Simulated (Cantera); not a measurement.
A closed system holds: 1 mol SF₆, 0.0066 mol SO₂, 2.7 mol O₂, at 1250 °C and 2.40e7 Pa.

Method: chemical equilibrium by Gibbs-energy minimisation in Cantera with the NASA 1993 tables (ideal gas, pure condensed phases). Candidate condensed phases: S; 25 gas species. The ideal-gas law is rough above about 30 bar. The tables' values for SF₅ are old estimates; treat these amounts as uncertain. Kinetics and transport are ignored.

Base state: O₂ 0.724, SF₆ 0.267, F 0.00401, SO₂F₂ 0.00393, F₂ 0.000424, FO₂ 0.000317, SF₄ 5.38e-5, SF₅ 1.89e-5 (mole fractions); condensed: gas only.

Question: What changes in the equilibrium state with this change: 0.0045 mol H₂ added?

Answer: 
| species | before | after |
|---|---|---|
| O₂ | 0.724 | 0.723 |
| SF₆ | 0.267 | 0.266 |
| SO₂F₂ | 0.00393 | 0.00448 |
| HF | 0 | 0.00242 |
| F₂ | 0.000424 | 0.000396 |
| SF₄ | 5.38e-5 | 5.73e-5 |
| FO₂ | 0.000317 | 0.000306 |
| FO | 1.61e-5 | 1.55e-5 |
| F | 0.00401 | 0.00388 |
Further candidate phases: H₂O, H₂SO₄.
